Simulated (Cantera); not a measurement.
An isothermal, constant-pressure homogeneous reactor starts with CH2O : O2 : N2 = 0.014 : 0.0046 : 1 (molar parts), at 1250 K and 1.00 bar.

Model: GRI-Mech 3.0 (53 species, 325 reactions), integrated in Cantera.

One state of this run: x CH2O = 0.0108; x O2 = 0.00395; x CO2 = 5.48e-6; x HO2 = 0.000138; x H2O2 = 0.000127. x: mole fraction; the columns are a selection and need not sum to one.

Task: Which value of t (s) does it belong to?
A. 0.000721
B. 10.0
C. 0.0500
D. 3.47

Result: A, 0.000721
